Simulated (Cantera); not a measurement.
Cantera with NASA thermochemical tables; ideal gases at 1 bar, condensed phases pure. Values are per mole of reaction as written; species without (g) are pure solids or liquids, kept so even where they would boil at 1 bar.

3 Fe₃O₄ + Fe₂Cl₆(g) ⇌ 3 FeCl₂ + 4 Fe₂O₃

```csv
T (K),ΔH° (kJ),ΔS° (J/K),ΔG° (kJ),log10 K,condensed phases
773,…,…,…,…,"Fe₃O₄(s), FeCl₂(s), Fe₂O₃(s)"
873,…,…,…,…,"Fe₃O₄(s), FeCl₂(s), Fe₂O₃(s)"
973,…,…,…,…,"Fe₃O₄(s), FeCl₂(l), Fe₂O₃(s)"
1073,…,…,…,…,"Fe₃O₄(s), FeCl₂(l), Fe₂O₃(s)"
1173,-151.8,-98.4,-36.3,1.62,"Fe₃O₄(s), FeCl₂(l), Fe₂O₃(s)"
```

Q: Complete the blanks.

A: 
- 773, ΔH° (kJ): -313.1
- 773, ΔS° (J/K): -266.1
- 773, ΔG° (kJ): -107.4
- 773, log10 K: 7.26
- 873, ΔH° (kJ): -311.1
- 873, ΔS° (J/K): -263.7
- 873, ΔG° (kJ): -80.9
- 873, log10 K: 4.84
- 973, ΔH° (kJ): -174.3
- 973, ΔS° (J/K): -119.6
- 973, ΔG° (kJ): -58.0
- 973, log10 K: 3.11
- 1073, ΔH° (kJ): -162.3
- 1073, ΔS° (J/K): -107.8
- 1073, ΔG° (kJ): -46.6
- 1073, log10 K: 2.27
